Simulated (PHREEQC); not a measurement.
Predominance of As at 40 °C: total As 6e-06 mol/kgw, in an inert sodium salt; pH is set by adding NaOH or an inert acid, and the ionic strength runs from 0.0010 to 0.45 mol/kgw over the map. No CO2 enters from the air. The second axis is pe, inside the stability field of water, with full redox equilibrium. The run lets Arsenolite, As_native precipitate or redissolve, and no other solid.  Each point names the form that holds most of the As.

Equilibrium calculation in PHREEQC: ion-association model, wateq4f.dat.

**Question.** Which form predominates at each of these points? (1) pH 13, pe -3 (Eh -0.19 V); (2) pH 9, pe 9 (Eh 0.56 V); (3) pH 1, pe 16 (Eh 0.99 V); (4) pH 2, pe 2 (Eh 0.12 V); (5) pH 5, pe 12 (Eh 0.75 V); (6) pH 1, pe 12 (Eh 0.75 V); (7) pH 13, pe -4 (Eh -0.25 V).

**Answer.** (1) AsO4-3; (2) HAsO4-2; (3) H3AsO4 (aq); (4) H3AsO3 (aq); (5) H2AsO4-; (6) H3AsO4 (aq); (7) AsO4-3.

Phases and species missing from the database can't appear, and slow reactions may keep a real system off this map. Away from 25 °C the constants follow the database's enthalpies or fits; those with neither stay at their 25 °C values.
